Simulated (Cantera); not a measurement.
An isothermal, constant-pressure homogeneous reactor starts with C₂H₄ : O₂ : N₂ = 0.0084 : 0.016 : 1 (molar parts), equivalence ratio 1.6, at 1025 K and 12.0 bar. Integrator tolerance rtol = 1e-08.

Cantera simulation using GRI-Mech 3.0 (53 species, 325 reactions); the numbers are that mechanism's predictions, not measurements. GRI-Mech 3.0 was tuned for natural gas; its chemistry of ethylene as a main component is partial and can be far from experiment. The pressure lies above the range GRI-Mech 3.0 was tuned for (to about 10 atm).

Q: What does this change do: pressure from 12.0 bar to 5.00 bar?

A: 
| quantity | before | after |
|---|---|---|
| x(C₂H₄) at 60.0 s | 0.000426 (gas-phase equilibrium <1e-12) | 0.000209 (gas-phase equilibrium <1e-12) |
| x(O₂) at 60.0 s | <1e-12 (gas-phase equilibrium <1e-12) | 9.49e-8 (gas-phase equilibrium <1e-12) |
| x(H₂) at 60.0 s | 0.00179 (gas-phase equilibrium 0.00941) | 0.00243 (gas-phase equilibrium 0.00942) |
| x(H) at 60.0 s | 6.57e-10 (gas-phase equilibrium 1.23e-10) | 8.41e-10 (gas-phase equilibrium 1.90e-10) |
| x(O) at 60.0 s | <1e-12 (gas-phase equilibrium <1e-12) | <1e-12 (gas-phase equilibrium <1e-12) |
| x(CH₄) at 60.0 s | 0.000371 (gas-phase equilibrium 2.79e-6) | 0.000453 (gas-phase equilibrium 4.87e-7) |
